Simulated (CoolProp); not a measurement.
The fluid at 223.46 K and 6.81 MPa flows at 3.6 m/s in a round tube of 12.7 mm bore and 45 µm roughness, fully developed (64/Re and Nu = 3.66 if laminar; Colebrook and Gnielinski if turbulent). The same conditions are run with several fluids, on thermodynamics alone (safety and materials aside).

The numbers come from the reference Helmholtz-energy equation of state of each fluid (isopentane: Lemmon 2006; C2F6 (R116): Lemmon 2006; R1234ze(E): Thol 2016; ammonia: Gao 2020; ethanol: Schroeder 2014) in CoolProp.

```json
[
 {"fluid": "isopentane", "Reynolds number": "72100", "Darcy friction factor": "0.0290", "pressure drop (Pa/m)": "___", "heat-transfer coefficient (W/(m² K))": "___", "mass flow (kg/h)": "1130"},
 {"fluid": "C2F6 (R116)", "Reynolds number": "229000", "Darcy friction factor": "0.0280", "pressure drop (Pa/m)": "21600", "heat-transfer coefficient (W/(m² K))": "8360", "mass flow (kg/h)": "2490"},
 {"fluid": "R1234ze(E)", "Reynolds number": "___", "Darcy friction factor": "0.0285", "pressure drop (Pa/m)": "20200", "heat-transfer coefficient (W/(m² K))": "7450", "mass flow (kg/h)": "2280"},
 {"fluid": "ammonia", "Reynolds number": "95800", "Darcy friction factor": "0.0287", "pressure drop (Pa/m)": "___", "heat-transfer coefficient (W/(m² K))": "27100", "mass flow (kg/h)": "1160"},
 {"fluid": "ethanol", "Reynolds number": "5720", "Darcy friction factor": "0.0400", "pressure drop (Pa/m)": "17400", "heat-transfer coefficient (W/(m² K))": "1610", "mass flow (kg/h)": "1400"}
]
```

Question: Some entries are withheld; supply them.

Answer: 
- isopentane, pressure drop (Pa/m): 10200
- isopentane, heat-transfer coefficient (W/(m² K)): 5940
- R1234ze(E), Reynolds number: 112000
- ammonia, pressure drop (Pa/m): 10300

Transport values come from each fluid's own correlations; those of isopentane, C2F6 (R116), R1234ze(E) are estimates that may be off by 10 % or more.
